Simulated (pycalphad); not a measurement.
Source of the numbers: pycalphad with the COST 507 light-alloy database (1999); pressure 1 atm. The data set is of 1999 and partly superseded. Phase fractions are per mole of atoms.

Give the equilibrium state of Mg-8.835Si-5.44Cu (wt.%) at 527 °C.


```
T = 800.00 K, P = 101325 Pa, N = 1 mol of atoms
G = -38049 J/mol, H = 9320 J/mol, S = 59.21 J/(mol K)  (SER reference)
chemical potentials (J/mol): Mg -33763, Si -78659, Cu -65430
phase             fraction      x(Mg)      x(Si)      x(Cu)
HCP_A3              0.5945     0.9996   3.64e-06    0.00038
MG2SI               0.2317     0.6667     0.3333       none
LIQUID              0.1738     0.8594     0.0164     0.1242
```

Give the equilibrium state of Mg-8.835Si-5.44Cu (wt.%) at 477 °C.

hcp, fraction 0.695, with <0.01 Si, 0.11 Cu wt.%; MG2SI, fraction 0.240, with 36.6 Si, no Cu wt.%; CUMG2, fraction 0.064, with no Si, 56.7 Cu wt.%.

Database names, with the compositions (at.%) that they take in these runs: MG2SI: Mg 67 Si 33; CUMG2: Mg 67 Cu 33. HCP_A3 is hcp. An entry "none" or "no" means that the model of the phase leaves that element out.
